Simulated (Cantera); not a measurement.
Charge: 1 mol Si, a varied amount of O2, 93 mol H2, held at 750 Torr.

Cantera equilibrium calculation (NASA polynomials, part measured and part estimated; ideal gas, pure solids and liquids). Candidate condensed phases: H2O, Si, SiO2; 18 gas species. Mutual solubility and eutectic melting of coexisting phases are not modelled. The tables hold silica as quartz up to 1696 K and as liquid above; real silica turns to tridymite and cristobalite and melts near 1996 K. Kinetics and transport are ignored.

Task: What condenses at these points (T in K, n(O2) in mol): (1598, 0.17); (1398, 0.026); (1648, 0.004); (1748, 0.016); (1548, 0.041)?

Result: 
| T (K) | n(O2) in mol | condensed phases | Si condensed (%) |
|---|---|---|---|
| 1598 | 0.17 | Si + SiO2 | 74.2 |
| 1398 | 0.026 | Si + SiO2 | 99.3 |
| 1648 | 0.004 | Si | 99.1 |
| 1748 | 0.016 | Si | 96.6 |
| 1548 | 0.041 | Si | 91.8 |
